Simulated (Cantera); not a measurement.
Source: NASA polynomial tables (part measured, part estimated), evaluated in Cantera. Values are per mole of reaction as written; species without (g) are pure solids or liquids, kept so even where they would boil at 1 bar. VO: taken at fixed stoichiometry.

H₂(g) + V₂O₅ → 2 VO₂(g) + H₂O(g)

```
T (K)  ΔH° (kJ)  ΔS° (J/K)  ΔG° (kJ)  log10 K  condensed phases
-----  --------  ---------  --------  -------  ----------------
300       843.4      457.9     706.1  -122.94           V₂O₅(s)
2448          …          …         …        …           V₂O₅(l)
2498      648.7      267.6     -19.8     0.41           V₂O₅(l)
2548      645.9      266.5     -33.2     0.68           V₂O₅(l)
2598          …          …         …        …           V₂O₅(l)
2648      640.3      264.4     -59.7     1.18           V₂O₅(l)
2698      637.5      263.3     -72.9     1.41           V₂O₅(l)
2748      634.7      262.3     -86.1     1.64           V₂O₅(l)
2798      632.0      261.3     -99.2     1.85           V₂O₅(l)
2848          …          …         …        …           V₂O₅(l)
2898      626.4      259.4    -125.2     2.26           V₂O₅(l)
2948          …          …         …        …           V₂O₅(l)
```

What belongs in the gaps?


- 2448, ΔH° (kJ): 651.5
- 2448, ΔS° (J/K): 268.8
- 2448, ΔG° (kJ): -6.4
- 2448, log10 K: 0.14
- 2598, ΔH° (kJ): 643.1
- 2598, ΔS° (J/K): 265.4
- 2598, ΔG° (kJ): -46.5
- 2598, log10 K: 0.93
- 2848, ΔH° (kJ): 629.2
- 2848, ΔS° (J/K): 260.3
- 2848, ΔG° (kJ): -112.2
- 2848, log10 K: 2.06
- 2948, ΔH° (kJ): 623.6
- 2948, ΔS° (J/K): 258.4
- 2948, ΔG° (kJ): -138.1
- 2948, log10 K: 2.45
